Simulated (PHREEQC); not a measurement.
PHREEQC input (ion-association model, wateq4f.dat):

```
SOLUTION 1
  temp 65
  units mol/kgw
  pH 7 charge
  S(6) 0.0045
  Zn 0.0045
  Cl 0.063
  Na 0.063
  N(5) 0.0069
END
```

Output:

```
Initial solution 1.

-----------------------------Solution composition------------------------------

	Elements           Molality       Moles

	Cl                6.300e-02   6.300e-02
	N(5)              6.900e-03   6.900e-03
	Na                6.300e-02   6.300e-02
	S(6)              4.500e-03   4.500e-03
	Zn                4.500e-03   4.500e-03

----------------------------Description of solution----------------------------

                                       pH  =   2.343      Charge balance
                                       pe  =   4.000
                        Activity of water  =   0.998
                 Ionic strength (mol/kgw)  =   8.096e-02
                       Mass of water (kg)  =   1.000e+00
                 Total alkalinity (eq/kg)  =  -6.900e-03
                       Temperature (°C)  =  65.00
                  Electrical balance (eq)  =   3.588e-14
 Percent error, 100*(Cat-|An|)/(Cat+|An|)  =   0.00
                               Iterations  =   9
                                  Total H  = 1.110193e+02
                                  Total O  = 5.554492e+01

----------------------------Distribution of species----------------------------

                                               Log       Log       Log    mole V
   Species          Molality    Activity  Molality  Activity     Gamma  cm³/mol

   H+              5.518e-03   4.543e-03    -2.258    -2.343    -0.084      0.00
   OH-             3.466e-11   2.643e-11   -10.460   -10.578    -0.118     (0)
   H2O             5.551e+01   9.975e-01     1.744    -0.001     0.000     18.37
Cl            6.300e-02
   Cl-             6.192e-02   4.735e-02    -1.208    -1.325    -0.117     (0)
   ZnCl+           9.786e-04   7.533e-04    -3.009    -3.123    -0.114     (0)
   ZnCl2           4.225e-05   4.304e-05    -4.374    -4.366     0.008     (0)
   ZnCl3-          3.671e-06   2.826e-06    -5.435    -5.549    -0.114     (0)
   ZnCl4-2         2.361e-07   8.870e-08    -6.627    -7.052    -0.425     (0)
   ZnOHCl          4.217e-10   4.297e-10    -9.375    -9.367     0.008     (0)
H(0)          2.019e-16
   H2              1.009e-16   1.028e-16   -15.996   -15.988     0.008     (0)
N(5)          6.900e-03
   NO3-            6.900e-03   5.209e-03    -2.161    -2.283    -0.122     (0)
Na            6.300e-02
   Na+             6.265e-02   4.890e-02    -1.203    -1.311    -0.108     (0)
   NaSO4-          3.507e-04   2.763e-04    -3.455    -3.559    -0.104     (0)
O(0)          0.000e+00
   O2              0.000e+00   0.000e+00   -49.033   -49.024     0.008     (0)
S(6)          4.500e-03
   SO4-2           2.418e-03   9.014e-04    -2.617    -3.045    -0.428     (0)
   HSO4-           1.382e-03   1.073e-03    -2.860    -2.969    -0.110     (0)
   NaSO4-          3.507e-04   2.763e-04    -3.455    -3.559    -0.104     (0)
   ZnSO4           3.395e-04   3.459e-04    -3.469    -3.461     0.008     (0)
   Zn(SO4)2-2      5.264e-06   1.932e-06    -5.279    -5.714    -0.435     (0)
Zn            4.500e-03
   Zn+2            3.130e-03   1.248e-03    -2.504    -2.904    -0.399     (0)
   ZnCl+           9.786e-04   7.533e-04    -3.009    -3.123    -0.114     (0)
   ZnSO4           3.395e-04   3.459e-04    -3.469    -3.461     0.008     (0)
   ZnCl2           4.225e-05   4.304e-05    -4.374    -4.366     0.008     (0)
   Zn(SO4)2-2      5.264e-06   1.932e-06    -5.279    -5.714    -0.435     (0)
   ZnCl3-          3.671e-06   2.826e-06    -5.435    -5.549    -0.114     (0)
   ZnCl4-2         2.361e-07   8.870e-08    -6.627    -7.052    -0.425     (0)
   ZnOH+           5.603e-09   4.361e-09    -8.252    -8.360    -0.109     (0)
   ZnOHCl          4.217e-10   4.297e-10    -9.375    -9.367     0.008     (0)
   Zn(OH)2         7.434e-16   7.574e-16   -15.129   -15.121     0.008     (0)
   Zn(OH)3-        6.757e-25   5.259e-25   -24.170   -24.279    -0.109     (0)
   Zn(OH)4-2       4.988e-35   1.830e-35   -34.302   -34.737    -0.435     (0)

------------------------------Saturation indices-------------------------------

  Phase               SI** log IAP   log K(338 K,   1 atm)

  Bianchite        -4.18     -5.96   -1.78  ZnSO4:6H2O
  Goslarite        -4.28     -5.96   -1.67  ZnSO4:7H2O
  H2(g)           -12.69    -15.99   -3.30  H2
  H2O(g)           -0.60     -0.00    0.60  H2O
  Halite           -4.30     -2.64    1.66  NaCl
  Mirabilite       -6.21     -5.68    0.53  Na2SO4:10H2O
  O2(g)           -45.95    -49.02   -3.08  O2
  Thenardite       -5.44     -5.67   -0.23  Na2SO4
  Zincite(c)       -7.46      1.78    9.24  ZnO
  Zincosite        -7.29     -5.95    1.35  ZnSO4
  Zn(NO3)2:6H2O   -11.39     -7.48    3.92  Zn(NO3)2:6H2O
  Zn(OH)2-a       -10.67      1.78   12.45  Zn(OH)2
  Zn(OH)2-b        -9.97      1.78   11.75  Zn(OH)2
  Zn(OH)2-c       -10.42      1.78   12.20  Zn(OH)2
  Zn(OH)2-e        -9.72      1.78   11.50  Zn(OH)2
  Zn(OH)2-g        -9.93      1.78   11.71  Zn(OH)2
  Zn2(OH)2SO4     -11.67     -4.17    7.50  Zn2(OH)2SO4
  Zn2(OH)3Cl      -15.31     -0.11   15.20  Zn2(OH)3Cl
  Zn3O(SO4)2      -23.76    -10.12   13.64  ZnO:2ZnSO4
  Zn4(OH)6SO4     -29.01     -0.61   28.40  Zn4(OH)6SO4
  Zn5(OH)8Cl2     -36.94      1.56   38.50  Zn5(OH)8Cl2
  ZnCl2           -11.07     -5.55    5.51  ZnCl2
  ZnMetal         -33.47    -10.90   22.57  Zn
  ZnO(a)           -9.53      1.78   11.31  ZnO
  ZnSO4:H2O        -4.46     -5.95   -1.49  ZnSO4:H2O

**For a gas, SI = log10(fugacity). Fugacity = pressure * phi / 1 atm.
  For ideal gases, phi = 1.
```

No solid was allowed to form. Away from 25 °C the constants follow the database's enthalpies or fits; those with neither stay at their 25 °C values. Rows of some solids may be left out of the saturation table. The pe isn't typed and stays at its default of 4, so the indices of metals, sulfur and redox gases mean little. Solids whose constants lack an enthalpy keep their 25 °C log K in the table.
